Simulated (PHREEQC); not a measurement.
HF is added in steps, without added water, to 1 kg of water holding 0.0019 mol CaCl2, 0.11 mol Na2HPO4 and 0.0016 mol NaCl, at 25 °C. Oxygen is held at 0.21 atm. CO2 from the air is kept out. Precipitation was switched off in this run.

Base run: PHREEQC, ion-association model, wateq4f.dat. Each further column changes one thing. The table gives pH.

```csv
HF added (mol),base,Na2HPO4 left out,NaCl left out,NaCl from 0.0016 to 0.00176 mol/kgw,solids may form
0,8.67,6.99,8.67,8.67,8.54
0.02175,7.32,2.46,7.32,7.32,7.33
0.05075,6.79,2.27,6.79,6.79,6.80
0.0725,6.44,2.19,6.44,6.44,6.45
0.09425,5.96,2.13,5.96,5.96,5.97
0.1232,4.07,2.07,4.07,4.07,4.06
0.145,3.66,2.04,3.66,3.66,3.64
0.1668,3.45,2.01,3.45,3.45,3.44
0.1958,3.28,1.97,3.28,3.28,3.26
0.2175,3.18,1.95,3.18,3.18,3.17
0.2392,3.11,1.93,3.11,3.11,3.09
0.2682,3.02,1.91,3.02,3.02,3.01
0.29,2.97,1.89,2.97,2.97,2.96
```

In at least one series the solution becomes supersaturated in solids that the run did not let form, among them Fluorite, Hydroxyapatite, Fluorapatite. wateq4f.dat counts part of the HF as a dimer, H2F2, which phreeqc.dat doesn't know; its constant is uncertain. H3PO4, which wateq4f.dat lacks, is added to it with the constant of phreeqc.dat. Solids allowed in the column 'solids may form': Fluorite, Portlandite, Hydroxyapatite, Fluorapatite, Halite.
